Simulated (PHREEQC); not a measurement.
PHREEQC input (ion-association model, wateq4f.dat):

```
SOLUTION 1
  temp 25
  units mol/kgw
  pH 7 charge
  F 0.00128
  K 0.00018
END
```

Output:

```
Initial solution 1.

-----------------------------Solution composition------------------------------

	Elements           Molality       Moles

	F                 1.280e-03   1.280e-03
	K                 1.800e-04   1.800e-04

----------------------------Description of solution----------------------------

                                       pH  =   3.278      Charge balance
                                       pe  =   4.000
                        Activity of water  =   1.000
                 Ionic strength (mol/kgw)  =   7.232e-04
                       Mass of water (kg)  =   1.000e+00
                 Total alkalinity (eq/kg)  =  -1.100e-03
                       Temperature (°C)  =  25.00
                  Electrical balance (eq)  =   8.688e-16
 Percent error, 100*(Cat-|An|)/(Cat+|An|)  =   0.00
                               Iterations  =   7
                                  Total H  = 1.110135e+02
                                  Total O  = 5.550622e+01

----------------------------Distribution of species----------------------------

                                               Log       Log       Log    mole V
   Species          Molality    Activity  Molality  Activity     Gamma  cm³/mol

   H+              5.432e-04   5.275e-04    -3.265    -3.278    -0.013      0.00
   OH-             1.957e-11   1.898e-11   -10.709   -10.722    -0.013     (0)
   H2O             5.551e+01   1.000e+00     1.744    -0.000     0.000     18.07
F             1.280e-03
   F-              7.217e-04   6.999e-04    -3.142    -3.155    -0.013     (0)
   HF              5.537e-04   5.538e-04    -3.257    -3.257     0.000     (0)
   HF2-            1.533e-06   1.487e-06    -5.814    -5.828    -0.013     (0)
   H2F2            7.990e-07   7.991e-07    -6.097    -6.097     0.000     (0)
H(0)          3.940e-18
   H2              1.970e-18   1.970e-18   -17.706   -17.705     0.000     (0)
K             1.800e-04
   K+              1.800e-04   1.746e-04    -3.745    -3.758    -0.013     (0)
O(0)          0.000e+00
   O2              0.000e+00   0.000e+00   -56.969   -56.969     0.000     (0)

------------------------------Saturation indices-------------------------------

  Phase               SI** log IAP   log K(298 K,   1 atm)

  H2(g)           -14.56    -17.71   -3.15  H2
  H2O(g)           -1.51     -0.00    1.51  H2O
  O2(g)           -54.08    -56.97   -2.89  O2

**For a gas, SI = log10(fugacity). Fugacity = pressure * phi / 1 atm.
  For ideal gases, phi = 1.
```

This is a speciation only: nothing precipitates in the calculation. Rows of some solids may be left out of the saturation table. The pe isn't typed and stays at its default of 4, so the indices of metals, sulfur and redox gases mean little.
